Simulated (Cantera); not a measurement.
# Premixed flame

A freely propagating, adiabatic, planar premixed flame of 7.75 % C2H6, 19.4 % O2, 72.9 % N2, equivalence ratio 1.4, unburnt at 475 K and 0.510 bar; mixture-averaged transport, grid criteria slope 0.08 and curve 0.16, no radiation.

Model: GRI-Mech 3.0 (53 species, 325 reactions), integrated in Cantera. Burning velocities carry a grid error of a few per cent, more on coarse grids.

```json
[
 {"z (mm)": "-2.11", "T (K)": "475", "u (m/s)": "0.736", "x C2H6": "0.0773", "x O2": "0.193", "x H2O": "6.46e-5", "x HO2": "2.13e-7", "x H2O2": "9.93e-8", "x NO": "<1e-8"},
 {"z (mm)": "-1.41", "T (K)": "478", "u (m/s)": "0.744", "x C2H6": "0.0769", "x O2": "0.192", "x H2O": "0.000514", "x HO2": "2.14e-6", "x H2O2": "9.84e-7", "x NO": "<1e-8"},
 {"z (mm)": "-1.06", "T (K)": "491", "u (m/s)": "0.769", "x C2H6": "0.0762", "x O2": "0.190", "x H2O": "0.00227", "x HO2": "1.19e-5", "x H2O2": "5.18e-6", "x NO": "2.70e-8"},
 {"z (mm)": "-0.704", "T (K)": "580", "u (m/s)": "0.923", "x C2H6": "0.0730", "x O2": "0.180", "x H2O": "0.0126", "x HO2": "9.69e-5", "x H2O2": "3.20e-5", "x NO": "2.91e-7"},
 {"z (mm)": "-0.352", "T (K)": "1035", "u (m/s)": "1.72", "x C2H6": "0.0485", "x O2": "0.134", "x H2O": "0.0576", "x HO2": "0.000316", "x H2O2": "7.96e-5", "x NO": "4.35e-6"},
 {"z (mm)": "-0.176", "T (K)": "1437", "u (m/s)": "2.45", "x C2H6": "0.0192", "x O2": "0.0883", "x H2O": "0.0954", "x HO2": "0.000223", "x H2O2": "2.85e-5", "x NO": "1.03e-5"},
 {"z (mm)": "0", "T (K)": "1788", "u (m/s)": "3.13", "x C2H6": "0.00130", "x O2": "0.0420", "x H2O": "0.130", "x HO2": "7.26e-5", "x H2O2": "1.48e-6", "x NO": "2.00e-5"},
 {"z (mm)": "0.176", "T (K)": "1964", "u (m/s)": "3.45", "x C2H6": "9.23e-6", "x O2": "0.0155", "x H2O": "0.147", "x HO2": "8.51e-6", "x H2O2": "2.12e-7", "x NO": "3.57e-5"},
 {"z (mm)": "0.352", "T (K)": "2023", "u (m/s)": "3.55", "x C2H6": "6.01e-8", "x O2": "0.00544", "x H2O": "0.153", "x HO2": "1.32e-6", "x H2O2": "5.68e-8", "x NO": "5.26e-5"},
 {"z (mm)": "0.704", "T (K)": "2049", "u (m/s)": "3.58", "x C2H6": "<1e-8", "x O2": "0.00114", "x H2O": "0.152", "x HO2": "2.54e-7", "x H2O2": "3.16e-8", "x NO": "7.45e-5"},
 {"z (mm)": "1.41", "T (K)": "2062", "u (m/s)": "3.59", "x C2H6": "<1e-8", "x O2": "0.000546", "x H2O": "0.151", "x HO2": "1.49e-7", "x H2O2": "2.57e-8", "x NO": "9.05e-5"},
 {"z (mm)": "2.82", "T (K)": "2077", "u (m/s)": "3.62", "x C2H6": "<1e-8", "x O2": "0.000410", "x H2O": "0.151", "x HO2": "1.16e-7", "x H2O2": "2.09e-8", "x NO": "9.76e-5"},
 {"z (mm)": "5.63", "T (K)": "2096", "u (m/s)": "3.65", "x C2H6": "<1e-8", "x O2": "0.000268", "x H2O": "0.153", "x HO2": "7.91e-8", "x H2O2": "1.51e-8", "x NO": "0.000100"}
]
```
x: mole fraction of selected species; z is measured from the peak of heat release.

```
Item                         Result
------------------------  ---------
laminar burning velocity  73.4 cm/s
thermal thickness          0.704 mm
peak x(HO2)                0.000326
peak x(H2O2)                8.09e-5
grid points                     148
```
